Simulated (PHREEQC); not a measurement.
Part of a PHREEQC output (ion-association model, phreeqc.dat) (species under 1e-09 mol/kgw left out):

```
Initial solution 1.

-----------------------------Solution composition------------------------------

	Elements           Molality       Moles

	F                 1.278e-01   1.278e-01
	N(-3)             4.215e-02   4.215e-02
	S(6)              1.100e-02   1.100e-02
	Si                2.100e-02   2.100e-02

----------------------------Description of solution----------------------------

                                       pH  =   1.888      Charge balance
                                       pe  =   4.000
    Specific Conductance (µS/cm,  40°C)  = 10874
                        Density (g/cm³)  =   0.99502
                               Volume (L)  =   1.00997
                        Activity of water  =   0.998
                 Ionic strength (mol/kgw)  =   8.200e-02
                       Mass of water (kg)  =   1.000e+00
                 Total alkalinity (eq/kg)  =  -1.077e-01
                       Temperature (°C)  =  40.00
                  Electrical balance (eq)  =   2.040e-14
 Percent error, 100*(Cat-|An|)/(Cat+|An|)  =   0.00
                               Iterations  =  12
                                  Total H  = 1.112127e+02
                                  Total O  = 5.555421e+01

----------------------------Distribution of species----------------------------

                                               Log       Log       Log    mole V
   Species          Molality    Activity  Molality  Activity     Gamma  cm³/mol

   H+              1.560e-02   1.294e-02    -1.807    -1.888    -0.081      0.00
   H2O             5.551e+01   9.984e-01     1.744    -0.001     0.000     18.16
F             1.278e-01
   SiF6-2          2.000e-02   7.829e-03    -1.699    -2.106    -0.407     44.19
   HF              7.439e-03   7.581e-03    -2.128    -2.120     0.008     13.06
   F-              3.834e-04   2.958e-04    -3.416    -3.529    -0.113     -1.06
   HF2-            1.195e-05   9.412e-06    -4.923    -5.026    -0.104     22.79
N(-3)         4.215e-02
   NH4+            4.110e-02   3.108e-02    -1.386    -1.507    -0.121     18.46
   NH4SO4-         1.047e-03   8.247e-04    -2.980    -3.084    -0.104     41.61
   NH3             3.676e-09   3.746e-09    -8.435    -8.426     0.008     24.80
S(6)          1.100e-02
   SO4-2           5.301e-03   2.060e-03    -2.276    -2.686    -0.411     16.88
   HSO4-           4.651e-03   3.663e-03    -2.332    -2.436    -0.104     41.27
   NH4SO4-         1.047e-03   8.247e-04    -2.980    -3.084    -0.104     41.61
Si            2.100e-02
   SiF6-2          2.000e-02   7.829e-03    -1.699    -2.106    -0.407     44.19
   H4SiO4          9.994e-04   1.018e-03    -3.000    -2.992     0.008     51.03

------------------------------Saturation indices-------------------------------

  Phase               SI** log IAP   log K(313 K,   1 atm)

  Chalcedony        0.39     -2.99   -3.39  SiO2
  H2(g)           -11.86    -14.99   -3.13  H2
  H2O(g)           -1.14     -0.00    1.14  H2O
  NH3(g)           -9.93     -8.43    1.50  NH3
  O2(g)           -54.81    -57.80   -2.98  O2
  Quartz            0.78     -2.99   -3.77  SiO2
  SiO2(a)          -0.40     -2.99   -2.59  SiO2

**For a gas, SI = log10(fugacity). Fugacity = pressure * phi / 1 atm.
  For ideal gases, phi = 1.
```

**Question.** What share of the F does its main species hold, and what mean charge does dissolved F carry?

**Answer.** SiF6-2 holds 94 % of the F; over all its species the charge per F is -0.32.

This is a speciation only: nothing precipitates in the calculation. The solution is supersaturated, for example in Quartz (slow to form), Chalcedony (slow to form), so a real one may precipitate; this is no full list. Away from 25 °C the constants follow the database's enthalpies or fits; those with neither stay at their 25 °C values. SiF6-2 is the database's only silicon fluoride. Rows of some solids may be left out of the saturation table. The pe isn't typed and stays at its default of 4, so the indices of metals, sulfur and redox gases mean little. The printed conductance leaves out ions that have no diffusion coefficient in the database. Solids whose constants lack an enthalpy keep their 25 °C log K in the table.
